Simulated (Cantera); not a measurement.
What does this Cantera script print?

```python
import numpy as np
import cantera as ct

gas_names = """
    O2 CO
""".split()
cond_names = """
    Ti(b) TiC(s) TiO(b) TiO2(ru) Ti2O3(b) Ti3O5(b) Ti4O7(s)
""".split()


# ... load() reads the species with a 1 bar reference pressure and builds the phases ...
species = {s.name: s for s in load("nasa_gas.yaml", gas_names) + load("nasa_condensed.yaml", cond_names)}
T = 1900
g = {n: (s.thermo.h(T) - T * s.thermo.s(T)) / (ct.gas_constant * T * np.log(10)) for n, s in species.items()}
valid = cond_names  # the entries whose range holds T


def stable(la, lb):
    # potentials (over RT ln 10) of the two non-metals from log10 p(O2) and log10 p(CO) in bar
    mu = {}
    mu["O"] = (g["O2"] + la) / 2
    mu["C"] = (g["CO"] + lb - 1 * mu["O"]) / 1
    cost = {}
    for n in valid:
        c = species[n].composition
        cost[n] = (g[n] - sum(c.get(e, 0) * m for e, m in mu.items())) / c["Ti"]
    return min(cost, key=cost.get)


results = []
for lb in [0, -1, -2, -3, -4, -5, -6, -7, -8, -9, -10, -11, -12, -13]:
    row = [stable(la, lb) for la in [-20, -18.8, -17.6, -16.5, -15.3, -14.1, -12.9, -11.8, -10.6, -9.4, -8.2, -7.1, -5.9, -4.7, -3.5, -2.4, -1.2, 0]]
    results.append(row)
    print(f"{lb:6.1f}  " + " ".join(f"{valid.index(n):x}" for n in row))
print("key: " + ", ".join(f"{i:x} {n}" for i, n in enumerate(valid)))
```

Output:

```
   0.0  1 1 1 1 1 1 5 5 5 6 3 3 3 3 3 3 3 3
  -1.0  1 1 1 1 1 4 5 5 5 6 3 3 3 3 3 3 3 3
  -2.0  1 1 1 1 4 4 5 5 5 6 3 3 3 3 3 3 3 3
  -3.0  1 1 1 1 4 4 5 5 5 6 3 3 3 3 3 3 3 3
  -4.0  1 1 1 2 4 4 5 5 5 6 3 3 3 3 3 3 3 3
  -5.0  1 1 2 2 4 4 5 5 5 6 3 3 3 3 3 3 3 3
  -6.0  1 2 2 2 4 4 5 5 5 6 3 3 3 3 3 3 3 3
  -7.0  2 2 2 2 4 4 5 5 5 6 3 3 3 3 3 3 3 3
  -8.0  2 2 2 2 4 4 5 5 5 6 3 3 3 3 3 3 3 3
  -9.0  2 2 2 2 4 4 5 5 5 6 3 3 3 3 3 3 3 3
 -10.0  2 2 2 2 4 4 5 5 5 6 3 3 3 3 3 3 3 3
 -11.0  2 2 2 2 4 4 5 5 5 6 3 3 3 3 3 3 3 3
 -12.0  2 2 2 2 4 4 5 5 5 6 3 3 3 3 3 3 3 3
 -13.0  2 2 2 2 4 4 5 5 5 6 3 3 3 3 3 3 3 3
key: 0 Ti(b), 1 TiC(s), 2 TiO(b), 3 TiO2(ru), 4 Ti2O3(b), 5 Ti3O5(b), 6 Ti4O7(s)
```

Standard-state values (1 bar) from the NASA 1993 polynomials, evaluated with Cantera. TiC, TiO: taken at fixed stoichiometry. Not in the tables: Magnéli phases beyond Ti4O7, TiC-TiO solid solutions. Part of the grid cannot be reached: there another gas would pass 10 bar, or a non-metal would condense.
